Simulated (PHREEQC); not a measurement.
4.6 g of hydrous ferric oxide (600 m²/g; 0.2 weak and 0.005 strong sites per Fe, Dzombak-Morel constants, diffuse double layer) in 1 kg of water with 0.01 mol/kgw of an inert sodium salt and 0.00035 mol Na2SO4, at 25 °C; the pH is set by adding NaOH or the inert anion's acid. Oxygen alone is held at its pressure in air (log pO2 = -0.68). The system is closed to CO2. Nothing may precipitate in this run.

Base run: PHREEQC, ion-association model, wateq4f.dat. Each further column changes one thing. The table gives surface potential ψ (mV).

| pH | base | background salt from 0.01 to 0.001 mol/kgw | oxide from 4.6 to 23 g/kgw | 0.0062 mol/kgw MgCl2 added |
|---|---|---|---|---|
| 3 | 192 | 210 | 176 | 175 |
| 4.33 | 168 | 183 | 162 | 156 |
| 5 | 146 | 158 | 144 | 137 |
| 6.33 | 88 | 94 | 92 | 84 |
| 7.67 | 23 | 24 | 24 | 46 |
| 9 | -49 | -51 | -48 | 33 |
| 9.67 | -83 | -88 | -83 | 29 |
| 11 | -141 | -151 | -137 | 25 |

The oxide is taken as insoluble; below pH 4 it would dissolve. In at least one series the solution becomes supersaturated in solids that the run did not let form, among them Brucite.
